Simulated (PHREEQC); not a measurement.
PHREEQC input (ion-association model, wateq4f.dat):

```
SOLUTION 1
  temp 25
  units mol/kgw
  pH 7 charge
  S(6) 0.16048
  Cu(2) 0.16
  N(5) 0.015
  Na 0.00096
  Li 0.0078
END
```

Output:

```
Initial solution 1.

-----------------------------Solution composition------------------------------

	Elements           Molality       Moles

	Cu(2)             1.600e-01   1.600e-01
	Li                7.800e-03   7.800e-03
	N(5)              1.500e-02   1.500e-02
	Na                9.600e-04   9.600e-04
	S(6)              1.605e-01   1.605e-01

----------------------------Description of solution----------------------------

                                       pH  =   2.729      Charge balance
                                       pe  =   4.000
                        Activity of water  =   0.995
                 Ionic strength (mol/kgw)  =   3.284e-01
                       Mass of water (kg)  =   1.000e+00
                 Total alkalinity (eq/kg)  =  -7.200e-03
                       Temperature (°C)  =  25.00
                  Electrical balance (eq)  =  -4.101e-12
 Percent error, 100*(Cat-|An|)/(Cat+|An|)  =  -0.00
                               Iterations  =   9
                                  Total H  = 1.110196e+02
                                  Total O  = 5.619314e+01

----------------------------Distribution of species----------------------------

                                               Log       Log       Log    mole V
   Species          Molality    Activity  Molality  Activity     Gamma  cm³/mol

   H+              2.399e-03   1.868e-03    -2.620    -2.729    -0.108      0.00
   OH-             8.002e-12   5.334e-12   -11.097   -11.273    -0.176     (0)
   H2O             5.551e+01   9.955e-01     1.744    -0.002     0.000     18.07
Cu(2)         1.600e-01
   Cu+2            8.073e-02   2.281e-02    -1.093    -1.642    -0.549     (0)
   CuSO4           7.927e-02   8.549e-02    -1.101    -1.068     0.033     (0)
   CuOH+           1.784e-07   1.215e-07    -6.749    -6.915    -0.167     (0)
   Cu2(OH)2+2      2.251e-08   6.460e-09    -7.648    -8.190    -0.542     (0)
   Cu(OH)2         1.254e-10   1.352e-10    -9.902    -9.869     0.033     (0)
   Cu(OH)3-        5.933e-21   4.342e-21   -20.227   -20.362    -0.136     (0)
   Cu(OH)4-2       1.609e-30   4.616e-31   -29.794   -30.336    -0.542     (0)
H(0)          4.583e-17
   H2              2.291e-17   2.471e-17   -16.640   -16.607     0.033     (0)
Li            7.800e-03
   Li+             7.205e-03   5.252e-03    -2.142    -2.280    -0.137     (0)
   LiSO4-          5.954e-04   4.210e-04    -3.225    -3.376    -0.151     (0)
N(5)          1.500e-02
   NO3-            1.500e-02   9.757e-03    -1.824    -2.011    -0.187     (0)
Na            9.600e-04
   Na+             8.786e-04   6.334e-04    -3.056    -3.198    -0.142     (0)
   NaSO4-          8.138e-05   5.829e-05    -4.089    -4.234    -0.145     (0)
O(0)          0.000e+00
   O2              0.000e+00   0.000e+00   -59.203   -59.170     0.033     (0)
S(6)          1.605e-01
   CuSO4           7.927e-02   8.549e-02    -1.101    -1.068     0.033     (0)
   SO4-2           7.573e-02   1.836e-02    -1.121    -1.736    -0.615     (0)
   HSO4-           4.802e-03   3.335e-03    -2.319    -2.477    -0.158     (0)
   LiSO4-          5.954e-04   4.210e-04    -3.225    -3.376    -0.151     (0)
   NaSO4-          8.138e-05   5.829e-05    -4.089    -4.234    -0.145     (0)

------------------------------Saturation indices-------------------------------

  Phase               SI** log IAP   log K(298 K,   1 atm)

  Antlerite        -4.05      4.24    8.29  Cu3(OH)4SO4
  Brochantite      -7.28      8.06   15.34  Cu4(OH)6SO4
  Chalcanthite     -0.75     -3.39   -2.64  CuSO4:5H2O
  Cu(OH)2          -4.83      3.81    8.64  Cu(OH)2
  Cu2(OH)3NO3      -6.35      2.89    9.24  Cu2(OH)3NO3
  CuOCuSO4        -11.09      0.44   11.53  CuO:CuSO4
  CuSO4            -6.39     -3.38    3.01  CuSO4
  H2(g)           -13.46    -16.61   -3.15  H2
  H2O(g)           -1.51     -0.00    1.51  H2O
  Langite          -8.74      8.05   16.79  Cu4(OH)6SO4:H2O
  Mirabilite       -7.04     -8.15   -1.11  Na2SO4:10H2O
  O2(g)           -56.28    -59.17   -2.89  O2
  Tenorite         -3.81      3.81    7.62  CuO
  Thenardite       -7.95     -8.13   -0.18  Na2SO4

**For a gas, SI = log10(fugacity). Fugacity = pressure * phi / 1 atm.
  For ideal gases, phi = 1.
```

No solid was allowed to form. Rows of some solids may be left out of the saturation table. The pe isn't typed and stays at its default of 4, so the indices of metals, sulfur and redox gases mean little.
